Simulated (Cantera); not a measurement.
**Reactions in the system C-Cl-H-Ti**

Cantera with NASA thermochemical tables; ideal gases at 1 bar, condensed phases pure. Values are per mole of reaction as written; species without (g) are pure solids or liquids, kept so even where they would boil at 1 bar.

3 C + 12 TiCl₄ + CH₄(g) = 12 TiCl₃(g) + 4 CHCl₃(g)

| T (K) | ΔH° (kJ) | ΔS° (J/K) | ΔG° (kJ) | log10 K |
|---|---|---|---|---|
| 300 | 2840.0 | 1748.5 | 2315.4 | -403.14 |
| 523 | 2707.8 | 1416.0 | 1967.2 | -196.48 |
| 533 | 2702.4 | 1405.7 | 1953.1 | -191.41 |
| 543 | 2696.9 | 1395.6 | 1939.1 | -186.53 |

3 TiCl₂ + 2 CHCl₃(g) = 3 TiCl₄ + C₂H₂(g)

| T (K) | ΔH° (kJ) | ΔS° (J/K) | ΔG° (kJ) | log10 K |
|---|---|---|---|---|
| 300 | -431.8 | 105.7 | -463.5 | 80.70 |
| 523 | -405.2 | 172.9 | -495.6 | 49.50 |
| 533 | -404.2 | 174.9 | -497.4 | 48.74 |
| 543 | -403.2 | 176.8 | -499.1 | 48.01 |
